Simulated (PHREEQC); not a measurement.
Synthetic water in mmol/kgw, 55 °C, pH 6.85:

```
constituent           mmol/kgw
--------------------  --------
Na                        78.2
K                         2.21
Ca                        13.2
Mg                        3.31
Cl                        87.1
S(6)                      13.8
Alkalinity (meq/kgw)      1.19
Ba                        0.02
Br                       0.122
Si                        1.37
```

Valence states are taken as typed.

The numbers come from PHREEQC with the Pitzer model, pitzer.dat.

**Question.** The ionic strength comes out as 0.145 mol/kgw. What activity coefficients do SO4-2, Mg+2, HCO3-, K+, CO3-2 get?

**Answer.** SO4-2 0.21, Mg+2 0.29, HCO3- 0.79, K+ 0.74, CO3-2 0.24. Single-ion values are on the MacInnes scale.

Precipitation was switched off in this run. The solution is supersaturated, for example in Barite, so a real one may precipitate; this is no full list. Away from 25 °C the constants follow the database's enthalpies or fits; those with neither stay at their 25 °C values.
